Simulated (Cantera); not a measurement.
Feed: 1 mol Si, 3.5 mol HBr, held at 1.00 bar.

Equilibrium computed with Cantera from the NASA thermochemical tables; the gas is ideal and each condensed phase is pure. Candidate condensed phases: Br₂, Si; 19 gas species. The tables' values for SiBr₃ are old estimates; treat these amounts as uncertain. Rates play no part.

log p: log10 of the partial pressure in bar; n: condensed amount in mol.

```csv
T (K),log p H₂,log p SiBr₄,log p HBr,log p SiHBr₃,log p SiBr₂,log p SiBr₃,n Si(s)
748,-0.18,-0.50,-2.75,-1.56,-5.67,-4.84,0.107
798,-0.18,-0.51,-2.47,-1.54,-5.00,-4.37,0.107
848,-0.19,-0.51,(withheld),-1.52,(withheld),-3.96,0.107
898,-0.19,-0.51,-2.00,-1.50,-3.90,-3.59,0.109
948,-0.19,-0.52,-1.80,-1.49,-3.44,-3.27,0.111
998,-0.19,-0.52,(withheld),-1.48,(withheld),-2.97,0.115
1048,-0.20,-0.53,-1.47,-1.48,-2.66,-2.71,0.119
1098,-0.21,-0.54,-1.33,-1.48,-2.33,-2.48,0.123
1148,-0.22,-0.55,-1.21,-1.48,-2.02,-2.27,0.126
1198,-0.23,-0.57,-1.10,-1.50,-1.75,-2.08,0.125
1248,-0.24,-0.60,-1.00,-1.52,-1.51,-1.92,0.120
```

### Question
What belongs in the gaps?

### Answer

- 998, log p HBr: -1.63
- 998, log p SiBr₂: -3.03
- 848, log p HBr: -2.22
- 848, log p SiBr₂: -4.42
